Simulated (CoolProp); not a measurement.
A simple Rankine cycle with isopentane: condensing at 317.15 K, boiler at 1.93 MPa, turbine inlet 429.9 K, turbine efficiency 0.65, pump efficiency 0.6, no recuperator. Each further row changes one setting.

The numbers come from the reference Helmholtz-energy equation of state, Lemmon 2006 in CoolProp. It is a short technical equation, of lower accuracy than the large ones.

```csv
case,thermal efficiency (%),net work (kJ/kg),heat in (kJ/kg),turbine exit temperature (K),volume ratio over the turbine
as stated,11.2,56.2,501,376.5,14.3
turbine inlet 449.9 K,11.1,61.8,557,400.8,13.2
condensing temperature 309.15 K,12.1,62.7,520,372.7,18.3
boiler pressure 1.35 MPa,10.0,52.7,526,390.3,8.70
turbine efficiency 0.55,9.3,46.8,501,381.1,14.5
```
